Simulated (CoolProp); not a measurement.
The fluid at 298.15 K and 0.362 MPa is throttled through a valve to 0.0908 MPa with no heat exchange. The same conditions are run with several fluids, on thermodynamics alone (safety and materials aside).

Values from CoolProp's reference Helmholtz-energy equation of state of each fluid (oxygen: Schmidt 1985; propane: Lemmon 2009; R507A: Lemmon 2003; R1234yf: Lemmon 2022; ethylene: Smukala 2000). Blends and air are pseudo-pure fits.

```
fluid     temperature change (K)  final density (kg/m³)
--------  ----------------------  ---------------------
oxygen                      -0.7                   1.18
propane                     -4.9                   1.67
R507A                       -4.8                   3.74
R1234yf                     -5.3                   4.34
ethylene                    -2.8                   1.04
```
